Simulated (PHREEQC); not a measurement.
PHREEQC input (ion-association model, phreeqc.dat):

```
SOLUTION 1
  temp 25
  units mmol/kgw
  pH 7 charge
  C(4) 0.75
  S(6) 0.41
END
USE solution 1
INCREMENTAL_REACTIONS true
KINETICS 1
  Pyrite
    -m0 0.33
    -parms -0.4 0.67 0.5 -0.11
  -steps 200 117 185 294 464 740 1170 1850 2940 4640 7400 11700 18500 29400 46400 74000
  -cvode true
EQUILIBRIUM_PHASES 1
  O2(g) -0.68 10
SELECTED_OUTPUT 1
  -reset false
  -pH true
  -pe true
  -ionic_strength true
  -water true
  -kinetic_reactants Pyrite
  -totals C Fe S C(-4) C(4) Fe(2) Fe(3) S(-2) S(6)
  -molalities H+ Fe+2 CO3-2 SO4-2 OH- O2 HCO3- CO2 (CO2)2 HSO4-
    S-2 HS- H2S FeOH+ Fe(OH)3- FeCO3 FeHCO3+ FeSO4 FeHSO4+ Fe(HS)2
    Fe(HS)3- Fe+3 FeOH+2 Fe(OH)2+ Fe(OH)3 Fe(OH)4- Fe(OH)2 Fe2(OH)2+4 Fe3(OH)4+5 FeSO4+
    FeHSO4+2 Fe(SO4)2-
  -saturation_indices Pyrite Goethite
PRINT
  -reset false
END
```

Selected output (columns that matter, 12 of 16 rows; time (s) added in front):

```
time (s)	pH	mu	Fe	S	m_H+	m_SO4-2	m_OH-	m_HSO4-	m_Fe+3	m_FeOH+2	si_Pyrite	si_Goethite	k_Pyrite	dk_Pyrite
200	3.1156	0.0011794	6.0845e-09	0.00041001	0.00079491	0.00038446	1.373e-11	2.5552e-05	4.504e-10	3.1796e-09	-230.17	0.8572	0.33	-6.0845e-09
317	3.1156	0.0011794	9.644e-09	0.00041002	0.00079492	0.00038446	1.373e-11	2.5553e-05	7.1389e-10	5.0397e-09	-229.97	1.0572	0.33	-3.5595e-09
796	3.1156	0.0011795	2.4216e-08	0.00041005	0.00079494	0.00038449	1.3729e-11	2.5555e-05	1.7926e-09	1.2655e-08	-229.57	1.457	0.33	-8.9442e-09
1260	3.1155	0.0011796	3.8332e-08	0.00041008	0.00079497	0.00038451	1.3729e-11	2.5557e-05	2.8376e-09	2.0031e-08	-229.37	1.6565	0.33	-1.4116e-08
2000	3.1155	0.0011797	6.0845e-08	0.00041012	0.00079501	0.00038455	1.3728e-11	2.5561e-05	4.5043e-09	3.1794e-08	-229.17	1.8571	0.33	-2.2512e-08
5020	3.1155	0.0011802	1.5272e-07	0.00041031	0.00079517	0.0003847	1.3726e-11	2.5575e-05	1.1307e-08	7.9796e-08	-228.77	2.2565	0.33	-5.628e-08
7960	3.1154	0.0011808	2.4216e-07	0.00041048	0.00079533	0.00038485	1.3723e-11	2.5589e-05	1.7932e-08	1.2652e-07	-228.57	2.4565	0.33	-8.9437e-08
20000	3.115	0.0011829	6.084e-07	0.00041122	0.00079598	0.00038545	1.3713e-11	2.5647e-05	4.508e-08	3.1776e-07	-228.17	2.8557	0.33	-2.251e-07
31700	3.1147	0.001185	9.6427e-07	0.00041193	0.0007966	0.00038603	1.3703e-11	2.5703e-05	7.1489e-08	5.0347e-07	-227.97	3.0549	0.33	-3.5587e-07
50200	3.1142	0.0011882	1.5269e-06	0.00041305	0.00079759	0.00038695	1.3687e-11	2.5791e-05	1.133e-07	7.9683e-07	-227.77	3.2531	0.33	-5.6264e-07
126000	3.112	0.0012016	3.8313e-06	0.00041766	0.00080164	0.00039072	1.3623e-11	2.6153e-05	2.8535e-07	1.9953e-06	-227.36	3.6472	0.33	-1.4105e-06
200000	3.11	0.0012146	6.0798e-06	0.00042216	0.00080558	0.00039438	1.3562e-11	2.6508e-05	4.544e-07	3.1597e-06	-227.14	3.8424	0.32999	-2.2484e-06
```

Along this series the solution becomes supersaturated in solids that the run did not let form, among them Goethite.
